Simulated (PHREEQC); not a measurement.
PHREEQC input (ion-association model, wateq4f.dat):

```
SOLUTION_SPECIES
  PO4-3 + 3H+ = H3PO4  # constants of phreeqc.dat
    -log_k 21.721
    -delta_h -10.1 kJ
SOLUTION 1
  temp 20
  units mmol/kgw
  pH 7 charge
  P 51
  K 34
END
```

Output (species under 1e-08 mol/kgw left out):

```
Initial solution 1.

-----------------------------Solution composition------------------------------

	Elements           Molality       Moles

	K                 3.400e-02   3.400e-02
	P                 5.100e-02   5.100e-02

----------------------------Description of solution----------------------------

                                       pH  =   2.511      Charge balance
                                       pe  =   4.000
                        Activity of water  =   0.998
                 Ionic strength (mol/kgw)  =   3.756e-02
                       Mass of water (kg)  =   1.000e+00
                 Total alkalinity (eq/kg)  =  -1.700e-02
                       Temperature (°C)  =  20.00
                  Electrical balance (eq)  =   1.105e-12
 Percent error, 100*(Cat-|An|)/(Cat+|An|)  =   0.00
                               Iterations  =  10
                                  Total H  = 1.111314e+02
                                  Total O  = 5.571022e+01

----------------------------Distribution of species----------------------------

                                               Log       Log       Log    mole V
   Species          Molality    Activity  Molality  Activity     Gamma  cm³/mol

   H+              3.558e-03   3.082e-03    -2.449    -2.511    -0.062      0.00
   H2O             5.551e+01   9.985e-01     1.744    -0.001     0.000     18.05
K             3.400e-02
   K+              3.400e-02   2.830e-02    -1.469    -1.548    -0.080     (0)
   KHPO4-          4.058e-08   3.430e-08    -7.392    -7.465    -0.073     (0)
P             5.100e-02
   H2PO4-          3.756e-02   3.175e-02    -1.425    -1.498    -0.073     (0)
   H3PO4           1.344e-02   1.356e-02    -1.872    -1.868     0.004     (0)
   HPO4-2          1.233e-06   6.215e-07    -5.909    -6.207    -0.298     (0)
   KHPO4-          4.058e-08   3.430e-08    -7.392    -7.465    -0.073     (0)

------------------------------Saturation indices-------------------------------

  Phase               SI** log IAP   log K(293 K,   1 atm)

  H2(g)           -13.02    -16.15   -3.13  H2
  H2O(g)           -1.64     -0.00    1.64  H2O
  O2(g)           -58.87    -61.72   -2.85  O2

**For a gas, SI = log10(fugacity). Fugacity = pressure * phi / 1 atm.
  For ideal gases, phi = 1.
```

This is a speciation only: nothing precipitates in the calculation. H3PO4, which wateq4f.dat lacks, is added to it with the constant of phreeqc.dat. Rows of some solids may be left out of the saturation table. The pe isn't typed and stays at its default of 4, so the indices of metals, sulfur and redox gases mean little.
